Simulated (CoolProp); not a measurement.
A single-stage vapour-compression cycle with the fluid: evaporating at 289.15 K (dew point), condensing at 329.15 K (bubble point), superheat 5 K, subcooling 8 K, compressor efficiency 0.75, no pressure losses. The same conditions are run with several fluids, on thermodynamics alone (safety and materials aside).

The numbers come from the reference Helmholtz-energy equation of state of each fluid (R236EA: Rui 2013; R134a: Tillner-Roth 1994; C3F8 (R218): Lemmon 2006; chloromethane (R40): Thol 2014; propane: Lemmon 2009; R1234yf: Lemmon 2022) in CoolProp.

Problem. Rank R236EA, R134a, C3F8 (R218), chloromethane (R40), propane, R1234yf by cooling COP, highest first.

Solution. chloromethane (R40) (4.78), R236EA (4.72), R134a (4.58), propane (4.48), R1234yf (4.42), C3F8 (R218) (3.68)

```json
[
 {"fluid": "R236EA", "pressure ratio": "3.63", "discharge temperature (K)": "331.2", "refrigerating effect (kJ/kg)": "124", "volumetric capacity (kJ/m³)": "1210"},
 {"fluid": "R134a", "pressure ratio": "3.03", "discharge temperature (K)": "344.0", "refrigerating effect (kJ/kg)": "144", "volumetric capacity (kJ/m³)": "3430"},
 {"fluid": "C3F8 (R218)", "pressure ratio": "2.75", "discharge temperature (K)": "329.2", "refrigerating effect (kJ/kg)": "47.7", "volumetric capacity (kJ/m³)": "3010"},
 {"fluid": "chloromethane (R40)", "pressure ratio": "2.95", "discharge temperature (K)": "382.6", "refrigerating effect (kJ/kg)": "337", "volumetric capacity (kJ/m³)": "3350"},
 {"fluid": "propane", "pressure ratio": "2.59", "discharge temperature (K)": "343.6", "refrigerating effect (kJ/kg)": "271", "volumetric capacity (kJ/m³)": "4280"},
 {"fluid": "R1234yf", "pressure ratio": "2.85", "discharge temperature (K)": "336.2", "refrigerating effect (kJ/kg)": "112", "volumetric capacity (kJ/m³)": "3160"}
]
```
